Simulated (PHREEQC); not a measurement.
HCl is added in steps, without added water, to 1 kg of water holding 0.021 mol HF, 0.00039 mol NH4HF2 and 1.3e-06 mol H4SiO4, at 55 °C. Oxygen is held at 0.21 atm. No CO2 enters from the air. The run lets Chalcedony precipitate or redissolve, and no other solid.

Base run: PHREEQC, ion-association model, wateq4f.dat. Each further column changes one thing. The table gives F- (mol/kgw).

```
HCl added (mol)      base  temperature from 55 to 45 °C  HF left out  NH4HF2 left out  no solid may form
---------------  --------  ----------------------------  -----------  ---------------  -----------------
0                 0.00285                           ___     0.000553          0.00262            0.00285
0.001719          0.00219                       0.00243          ___          0.00201            0.00219
0.003094          0.00180                       0.00203     0.000103          0.00166            0.00180
0.004812          0.00145                       0.00166      6.94e-5          0.00134            0.00145
0.006188          0.00125                           ___      5.53e-5          0.00116            0.00125
0.007906          0.00106                       0.00123      4.43e-5         0.000986            0.00106
0.009281         0.000940                       0.00110          ___         0.000879           0.000940
0.011            0.000825                           ___      3.29e-5         0.000775           0.000825
```

Question: Fill in the missing entries.

Answer: 
- 0, temperature from 55 to 45 °C: 0.00309
- 0.001719, HF left out: 0.000169
- 0.006188, temperature from 55 to 45 °C: 0.00144
- 0.009281, HF left out: 3.83e-5
- 0.011, temperature from 55 to 45 °C: 0.000967

At this temperature some constants are extrapolated from 25 °C, and those without enthalpy data are left unchanged. SiF6-2 is the database's only silicon fluoride.
